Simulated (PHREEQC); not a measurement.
Dissolve 2.4 mmol/kgw H3PO4, 42 mmol/kgw Na2CO3 and 2.9 mmol/kgw NaCl at 25 °C. Closed to the air; pH follows from the charge balance.

All values are PHREEQC results (ion-association model, phreeqc.dat), not measurements.

No solid was allowed to form.

**Question.** Order these P species by the share of P that they hold, largest first: HPO4-2, NaHPO4-, PO4-3.

**Answer.** HPO4-2 (88 %), PO4-3 (7.2 %), NaHPO4- (4.8 %)

**Question.** Order these C species by the share of C that they hold, largest first: CO3-2, NaHCO3, HCO3-, NaCO3-.

**Answer.** CO3-2 (57 %), NaCO3- (30 %), HCO3- (13 %), NaHCO3 (0.33 %)

The pH is 10.66 and the ionic strength 0.100 mol/kgw.
